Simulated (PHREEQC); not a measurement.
PHREEQC input (Pitzer model, pitzer.dat):

```
SOLUTION 1
  temp 25
  units mol/kgw
  pH 7 charge
  Cl 7.51
  Ca 3.7
  K 0.11
  Si 0.00058
END
```

Output (species under 1e-12 mol/kgw left out):

```
Initial solution 1.

-----------------------------Solution composition------------------------------

	Elements           Molality       Moles

	Ca                3.700e+00   3.700e+00
	Cl                7.510e+00   7.510e+00
	K                 1.100e-01   1.100e-01
	Si                5.800e-04   5.800e-04

----------------------------Description of solution----------------------------

                                       pH  =   4.774      Charge balance
                                       pe  =   4.000
    Specific Conductance (µS/cm,  25°C)  = 138417
                        Density (g/cm³)  =   1.27302
                               Volume (L)  =   1.11460
                        Activity of water  =   0.660
                 Ionic strength (mol/kgw)  =   1.121e+01
                       Mass of water (kg)  =   1.000e+00
                 Total alkalinity (eq/kg)  =   9.403e-16
                       Temperature (°C)  =  25.00
                  Electrical balance (eq)  =   1.083e-13
 Percent error, 100*(Cat-|An|)/(Cat+|An|)  =   0.00
                               Iterations  =  16
                         Gamma iterations  =   8
                      Osmotic coefficient  =   2.03773
                         Density of water  =   0.99704
                                  Total H  = 1.110148e+02
                                  Total O  = 5.550854e+01

----------------------------Distribution of species----------------------------

                                                    MacInnes  MacInnes
                                MacInnes       Log       Log       Log    mole V
   Species          Molality    Activity  Molality  Activity     Gamma  cm³/mol

   H+              8.296e-07   1.682e-05    -6.081    -4.774     1.307      0.00
   OH-             1.554e-07   3.972e-10    -6.809    -9.401    -2.592     11.24
   H2O             5.551e+01   6.600e-01     1.744    -0.180     0.000     18.07
Ca            3.700e+00
   Ca+2            3.700e+00   8.628e+01     0.568     1.936     1.368    -12.31
Cl            7.510e+00
   Cl-             7.510e+00   5.711e+00     0.876     0.757    -0.119     20.72
K             1.100e-01
   K+              1.100e-01   1.030e-01    -0.959    -0.987    -0.029     14.38
Si            5.800e-04
   H4SiO4          5.793e-04   3.351e-03    -3.237    -2.475     0.762     52.08
   H3SiO4-         6.742e-07   2.938e-08    -6.171    -7.532    -1.361     31.10
   H2SiO4-2        2.345e-12   1.188e-16   -11.630   -15.925    -4.295     (0)

------------------------------Saturation indices-------------------------------

  Phase               SI** log IAP   log K(298 K,   1 atm)

  Chalcedony        1.44     -2.11   -3.55  SiO2
  H2O(g)           -1.68     -0.18    1.50  H2O
  Portlandite     -11.68    -16.87   -5.19  Ca(OH)2
  Quartz            1.87     -2.11   -3.98  SiO2
  SiO2(a)           0.55     -2.11   -2.66  SiO2
  Sylvite          -1.13     -0.23    0.90  KCl

**For a gas, SI = log10(fugacity). Fugacity = pressure * phi / 1 atm.
  For ideal gases, phi = 1.
```

Precipitation was switched off in this run. Saturation is exceeded, for instance for SiO2(a); the values hold only as long as no solid forms. Complexes and solids missing from the database can't appear. In brines, pH and single-ion activities rest on the MacInnes convention. Rows of some solids may be left out of the saturation table. The pe isn't typed and stays at its default of 4, so the indices of metals, sulfur and redox gases mean little.
